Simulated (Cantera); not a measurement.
## Metals in furnace atmospheres: Ti + NH3 + N2

A closed system holds: 1 mol Ti, 0.9 mol NH3, 38 mol N2, equilibrated at 1850 K and 10.0 mbar.

Cantera equilibrium calculation (NASA polynomials, part measured and part estimated; ideal gas, pure solids and liquids). Candidate condensed phases: Ti, TiN; 10 gas species. TiN: taken at fixed stoichiometry. Rates play no part.

The x(N2) comes out as 0.965 and the x(H2) is 0.0338. The x(H) is 0.000991, the n(TiN(s)) is 1.000 mol and the gas amount comes out as 39.32 mol. The log10 activity of Ti(β) (absent) is -3.60.
